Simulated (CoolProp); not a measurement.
The fluid at 462.66 K and 0.53 MPa expands adiabatically to 0.146 MPa with isentropic efficiency 1. The same conditions are run with several fluids, on thermodynamics alone (safety and materials aside).

Model: reference Helmholtz-energy equation of state of each fluid (R1123: Akasaka 2020; diethyl ether: Thol 2014; cis-2-butene: Lemmon 2005; R115: Lemmon 2016; chloromethane (R40): Thol 2014), in CoolProp.

Q: Rank R1123, diethyl ether, cis-2-butene, R115, chloromethane (R40) by work (kJ/kg), highest first.

A: chloromethane (R40) (86.9), cis-2-butene (82.2), diethyl ether (62.4), R1123 (56.3), R115 (30.4)

```csv
fluid,final temperature (K),final density (kg/m³)
R1123,407.0,3.56
diethyl ether,429.7,3.09
cis-2-butene,418.6,2.39
R115,426.5,6.41
chloromethane (R40),370.9,2.42
```
